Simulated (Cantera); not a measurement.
A closed system holds: 1 mol Ti(NMe2)4, 0.66 mol CH4, 8.5 mol H2, at 2148 K and 0.750 Torr.

These are equilibrium values from Cantera (NASA tables, ideal gas, pure condensed phases), not measurements of a reactor. Candidate condensed phases: C, C6H6, C7H8, C8H18, Ti, TiC, TiN; 93 gas species. The feed counts by its element totals alone. TiC: taken at fixed stoichiometry. Equilibrium is a limit: real reactors are often held back by kinetics, nucleation or transport.

Base state: H2 0.798, H 0.118, N2 0.0757, HCN 0.00623, C2H2 (acetylene) 0.00153, HNC 0.000455, CN 2.96e-5, Ti 1.09e-5 (mole fractions); condensed: C(graphite) + TiC(s).

**Question.** What changes in the equilibrium state with this change: temperature from 2148 K to 1725 K?

**Answer.** 
```tsv
species	before	after
H2	0.798	0.910
N2	0.0757	0.0831
H	0.118	0.00560
Ti	1.09e-5	1.57e-9
CN	2.96e-5	7.96e-8
C2H2 (acetylene)	0.00153	8.38e-5
C(graphite), mol	7.41	7.63
TiC(s), mol	1.000	1.00
```
